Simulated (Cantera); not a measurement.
Cantera with NASA thermochemical tables; ideal gases at 1 bar, condensed phases pure. Values are per mole of reaction as written; species without (g) are pure solids or liquids, kept so even where they would boil at 1 bar.

NO₂(g) + Sr ⇌ NO(g) + SrO, with ΔH° = -534.9 kJ and ΔS° = -28.8 J/K at 300 K.

Problem. How far is the shortcut ΔG° ≈ ΔH°(300 K) − T·ΔS°(300 K) from the full temperature-dependent value at 1523, 1548, 1573, 1598, 1623 K?

Solution. 
| T (K) | shortcut (kJ) | full (kJ) | difference (kJ) | difference in log10 K | condensed phases |
|---|---|---|---|---|---|
| 1523 | -491.1 | -496.7 | 5.7 | -0.19 | Sr(l), SrO(s) |
| 1548 | -490.3 | -496.1 | 5.7 | -0.19 | Sr(l), SrO(s) |
| 1573 | -489.6 | -495.4 | 5.8 | -0.19 | Sr(l), SrO(s) |
| 1598 | -488.9 | -494.7 | 5.8 | -0.19 | Sr(l), SrO(s) |
| 1623 | -488.2 | -494.1 | 5.9 | -0.19 | Sr(l), SrO(s) |
The shortcut ignores heat capacities and the phase changes listed.
